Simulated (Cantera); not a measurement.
An adiabatic, constant-pressure homogeneous reactor starts with C₃H₈ : O₂ : N₂ = 1 : 16.1 : 60.6 (molar parts), equivalence ratio 0.31, at 1700 K and 110000 Pa. Integrator tolerance rtol = 1e-08.

Cantera simulation using GRI-Mech 3.0 (53 species, 325 reactions); the numbers are that mechanism's predictions, not measurements. GRI-Mech 3.0 was tuned for natural gas; its chemistry of propane as a main component is partial and can be far from experiment.

```json
[
 {"quantity": "time of steepest temperature rise", "before": "17.4 µs", "after": "17.0 µs"},
 {"quantity": "temperature at 2.00 s", "before": "2314 K", "after": "2165 K"},
 {"quantity": "equilibrium temperature", "before": "2314 K", "after": "2165 K"},
 {"quantity": "x(C₃H₈) at 2.00 s", "before": "<1e-12 (gas-phase equilibrium <1e-12)", "after": "<1e-12 (gas-phase equilibrium <1e-12)"},
 {"quantity": "x(O₂) at 2.00 s", "before": "0.133 (gas-phase equilibrium 0.133)", "after": "0.154 (gas-phase equilibrium 0.154)"},
 {"quantity": "x(N₂O) at 2.00 s", "before": "7.26e-7 (gas-phase equilibrium 7.26e-7)", "after": "5.71e-7 (gas-phase equilibrium 5.71e-7)"},
 {"quantity": "x(H₂O₂) at 2.00 s", "before": "8.41e-8 (gas-phase equilibrium 8.41e-8)", "after": "4.51e-8 (gas-phase equilibrium 4.51e-8)"},
 {"quantity": "x(CH₂CO) at 2.00 s", "before": "<1e-12 (gas-phase equilibrium <1e-12)", "after": "<1e-12 (gas-phase equilibrium <1e-12)"}
]
```

Q: Which change was made?
A. initial temperature 1700 to 1800 K
B. C3H8 1 to 0.72 parts
C. constant volume in place of constant pressure
D. initial temperature 1700 to 1350 K

A: B, C3H8 1 to 0.72 parts
